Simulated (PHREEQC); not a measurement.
PHREEQC input (ion-association model, phreeqc.dat):

```
SOLUTION 1
  temp 20
  units mol/kgw
  pH 7 charge
  S(6) 0.121869
  Cu(2) 6.9e-05
  Na 0.0036
END
```

Output (species under 1e-10 mol/kgw left out):

```
Initial solution 1.

-----------------------------Solution composition------------------------------

	Elements           Molality       Moles

	Cu(2)             6.900e-05   6.900e-05
	Na                3.600e-03   3.600e-03
	S(6)              1.219e-01   1.219e-01

----------------------------Description of solution----------------------------

                                       pH  =   0.942      Charge balance
                                       pe  =   4.000
    Specific Conductance (µS/cm,  20°C)  = 41140
                        Density (g/cm³)  =   1.00590
                               Volume (L)  =   1.00610
                        Activity of water  =   0.995
                 Ionic strength (mol/kgw)  =   1.692e-01
                       Mass of water (kg)  =   1.000e+00
                 Total alkalinity (eq/kg)  =  -2.400e-01
                       Temperature (°C)  =  20.00
                  Electrical balance (eq)  =  -5.292e-10
 Percent error, 100*(Cat-|An|)/(Cat+|An|)  =  -0.00
                               Iterations  =   8
                                  Total H  = 1.112524e+02
                                  Total O  = 5.599369e+01

----------------------------Distribution of species----------------------------

                                               Log       Log       Log    mole V
   Species          Molality    Activity  Molality  Activity     Gamma  cm³/mol

   H+              1.419e-01   1.143e-01    -0.848    -0.942    -0.094      0.00
   H2O             5.551e+01   9.955e-01     1.744    -0.002     0.000     18.05
Cu(2)         6.900e-05
   Cu+2            4.639e-05   1.608e-05    -4.334    -4.794    -0.460    -25.80
   CuSO4           2.261e-05   2.351e-05    -4.646    -4.629     0.017     12.42
Na            3.600e-03
   Na+             3.475e-03   2.634e-03    -2.459    -2.579    -0.120     -1.24
   NaSO4-          1.251e-04   9.480e-05    -3.903    -4.023    -0.120     17.28
S(6)          1.219e-01
   HSO4-           9.805e-02   7.409e-02    -1.009    -1.130    -0.122     40.24
   SO4-2           2.367e-02   7.417e-03    -1.626    -2.130    -0.504     15.17
   NaSO4-          1.251e-04   9.480e-05    -3.903    -4.023    -0.120     17.28
   CuSO4           2.261e-05   2.351e-05    -4.646    -4.629     0.017     12.42

------------------------------Saturation indices-------------------------------

  Phase               SI** log IAP   log K(293 K,   1 atm)

  H2(g)            -9.92    -13.01   -3.09  H2
  H2O(g)           -1.64     -0.00    1.63  H2O
  O2(g)           -65.15    -68.00   -2.85  O2

**For a gas, SI = log10(fugacity). Fugacity = pressure * phi / 1 atm.
  For ideal gases, phi = 1.
```

No solid was allowed to form. Rows of some solids may be left out of the saturation table. The pe isn't typed and stays at its default of 4, so the indices of metals, sulfur and redox gases mean little.
